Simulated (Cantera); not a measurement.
Mixture: C2H4 : O2 : N2 = 1 : 1.67 : 6.27 (molar parts), equivalence ratio 1.8, at 5.00 bar, adiabatic and at constant pressure. Ignition delay is the time to a rise of 400 K.

Cantera simulation using GRI-Mech 3.0 (53 species, 325 reactions); the numbers are that mechanism's predictions, not measurements. GRI-Mech 3.0 was tuned for natural gas; its chemistry of ethylene as a main component is partial and can be far from experiment.

Q: At T0 = 1575 K, what is the delay, and which 6 reactions control it most (d ln τ / d ln k, from doubling and halving each rate constant)?

A: The delay is 5.02 µs.
```json
[
 {"reaction": "C2H3 + O2 <=> CH2CHO + O", "d ln τ / d ln k": "-0.66", "faster rate": "shortens it"},
 {"reaction": "C2H4 + O <=> CH2CHO + H", "d ln τ / d ln k": "-0.43", "faster rate": "shortens it"},
 {"reaction": "C2H3 + O2 <=> CH2O + HCO", "d ln τ / d ln k": "0.37", "faster rate": "lengthens it"},
 {"reaction": "C2H4 + O <=> CH3 + HCO", "d ln τ / d ln k": "0.37", "faster rate": "lengthens it"},
 {"reaction": "H + O2 <=> O + OH", "d ln τ / d ln k": "-0.36", "faster rate": "shortens it"},
 {"reaction": "HCO + M <=> CO + H + M", "d ln τ / d ln k": "-0.18", "faster rate": "shortens it"}
]
```
